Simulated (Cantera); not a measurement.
Standard-state values (1 bar) from the NASA 1993 polynomials, evaluated with Cantera. Values are per mole of reaction as written; species without (g) are pure solids or liquids, kept so even where they would boil at 1 bar.

6 CH4(g) + 6 Si(g) ⇌ 6 SiH3(g) + C6H6(g), with ΔH° = -913.4 kJ and ΔS° = -558.2 J/K at 300 K.

### Question
How far is the shortcut ΔG° ≈ ΔH°(300 K) − T·ΔS°(300 K) from the full temperature-dependent value at 825, 900, 975, 1050, 1125, 1200, 1275, 1350, 1425 K?

### Answer
```csv
T (K),shortcut (kJ),full (kJ),difference (kJ),difference in log10 K
825,-452.9,-456.5,3.6,-0.23
900,-411.1,-416.6,5.6,-0.32
975,-369.2,-377.1,7.9,-0.42
1050,-327.4,-337.9,10.5,-0.52
1125,-285.5,-298.9,13.4,-0.62
1200,-243.6,-260.1,16.5,-0.72
1275,-201.8,-221.5,19.7,-0.81
1350,-159.9,-183.1,23.2,-0.90
1425,-118.1,-144.8,26.8,-0.98
```
The shortcut ignores the heat-capacity change of the reaction.
